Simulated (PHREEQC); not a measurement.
Predominance of Mn at 25 °C: total Mn 3e-06 mol/kgw, Cl 0.00057, in an inert sodium salt; pH is set by adding NaOH or an inert acid, and the ionic strength runs from 0.012 to 0.15 mol/kgw over the map. No CO2 enters from the air. The second axis is pe, inside the stability field of water, with full redox equilibrium. The run lets Pyrochroite, Pyrolusite, Manganite, Hausmannite, Bixbyite precipitate or redissolve, and no other solid.  Each point names the form that holds most of the Mn.

Model: ion-association model, wateq4f.dat, run in PHREEQC.

Task: Which form predominates at each of these points? (1) pH 5, pe -3 (Eh -0.18 V); (2) pH 13, pe 5 (Eh 0.30 V); (3) pH 12, pe -8 (Eh -0.47 V); (4) pH 1, pe 15 (Eh 0.89 V); (5) pH 13, pe -11 (Eh -0.65 V); (6) pH 13, pe -2 (Eh -0.12 V).

Result: (1) Mn+2; (2) Pyrolusite (solid); (3) Pyrochroite (solid); (4) Mn+2; (5) Pyrochroite (solid); (6) Hausmannite (solid).

Phases and species missing from the database can't appear, and slow reactions may keep a real system off this map.  Bromine and chlorine redox is not in the database.
